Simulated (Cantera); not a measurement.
A closed system holds: 1 mol Cu, 0.38 mol NH3, 1.5 mol CO, held at 2073 K and 0.100 bar.

Cantera equilibrium calculation (NASA polynomials, part measured and part estimated; ideal gas, pure solids and liquids). Candidate condensed phases: C, C6H6, C7H8, C8H18, Cu, CuO, Cu(OH)2, Cu2O, H2O; 139 gas species. The numbers say what is thermodynamically allowed, not how fast it happens.

Base state: CO 0.607, H2 0.229, Cu 0.0828, N2 0.0769, H 0.00398, Cu2 0.000434, HCN 6.77e-5, H2O 4.68e-5 (mole fractions); condensed: Cu(l).

### Question
What changes in the equilibrium state with this change: Cu replaced by Fe?

### Answer
```tsv
species	before	after
CO	0.607	0.657
H2	0.229	0.248
N2	0.0769	0.0832
Cu	0.0828	0
Fe	0	0.00803
Cu2	0.000434	0
HCN	6.77e-5	7.63e-5
H2O	4.68e-5	5.27e-5
CO2	2.57e-5	2.89e-5
Cu(l), mol	0.793	0
Fe(l), mol	0	0.982
```
Further candidate phases: Fe, Fe(CO)5, FeO, Fe(OH)2, Fe(OH)3, Fe2O3, Fe3O4.
